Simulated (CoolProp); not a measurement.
The fluid at 349.04 K and 4.59 MPa is throttled through a valve to 2.69 MPa with no heat exchange. The same conditions are run with several fluids, on thermodynamics alone (safety and materials aside).

The numbers come from the reference Helmholtz-energy equation of state of each fluid (CH2F2 (R32): Tillner-Roth 1997; methane: Setzmann 1991; CH3F (R41): Lemmon 2006; oxygen: Schmidt 1985; CHF3 (R23): Penoncello 2003) in CoolProp.

Q: Rank CH2F2 (R32), methane, CH3F (R41), oxygen, CHF3 (R23) by temperature change (K), highest first.

A: oxygen (-3.4), methane (-5.6), CHF3 (R23) (-16.4), CH3F (R41) (-22.0), CH2F2 (R32) (-30.1)

| fluid | final density (kg/m³) |
|---|---|
| CH2F2 (R32) | 78.5 |
| methane | 15.5 |
| CH3F (R41) | 40.9 |
| oxygen | 30.1 |
| CHF3 (R23) | 80.2 |

Above 300 K oxygen's equation is extrapolated.
